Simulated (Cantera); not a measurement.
Feed: 1 mol C2H6, 0.17 mol NH3, held at 2823 K and 0.700 bar.

Cantera equilibrium calculation (NASA polynomials, part measured and part estimated; ideal gas, pure solids and liquids). Candidate condensed phases: C, C6H6, C7H8, C8H18; 92 gas species. The numbers say what is thermodynamically allowed, not how fast it happens.

Base state: H2 0.838, H 0.0970, C2H2 (acetylene) 0.0302, HCN 0.0161, N2 0.0148, HNC 0.00261, C2H 0.000458, C4H2 0.000452 (mole fractions); condensed: C(graphite).

### Question
What changes in the equilibrium state with this change: C2H6 replaced by CH3OH?

### Answer
| species | before | after |
|---|---|---|
| H2 | 0.838 | 0.606 |
| CO | 0 | 0.287 |
| H | 0.0970 | 0.0825 |
| C2H2 (acetylene) | 0.0302 | 1.68e-6 |
| HCN | 0.0161 | 0.000154 |
| N2 | 0.0148 | 0.0243 |
| C4H2 | 0.000452 | <1e-9 |
| H2O | 0 | 0.000167 |
| C(graphite), mol | 1.71 | 0 |
Further candidate phases: H2O.
